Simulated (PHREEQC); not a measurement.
Predominance of Fe at 25 °C: total Fe 7e-08 mol/kgw, Br 0.00068, P 0.087, in an inert sodium salt; pH is set by adding NaOH or an inert acid, and the ionic strength runs from 0.27 to 0.81 mol/kgw over the map. No CO2 enters from the air. The second axis is pe, inside the stability field of water, with full redox equilibrium. Solids allowed: Goethite, Vivianite, Strengite, Magnetite. Others were left out.  Each point names the form that holds most of the Fe.

Equilibrium calculation in PHREEQC: ion-association model, wateq4f.dat.

Task: At pe = 9.5, how does the predominant form change with pH (grid from 1 to 10, step 1)?

Result: FeH2PO4+ at pH 1 to 3; Strengite (solid) at pH 4; Goethite (solid) at pH 5 to 10.

Task: At pe = 6.5, how does the predominant form change with pH (grid from 1 to 13, step 1)?

Result: FeH2PO4+ at pH 1 to 4; Goethite (solid) at pH 5 to 13.

Phases and species missing from the database can't appear, and slow reactions may keep a real system off this map. H3PO4, which wateq4f.dat lacks, is added to it with the constant of phreeqc.dat. Solid Fe(OH)2 and iron metal are not in the database. Bromine and chlorine redox is not in the database.
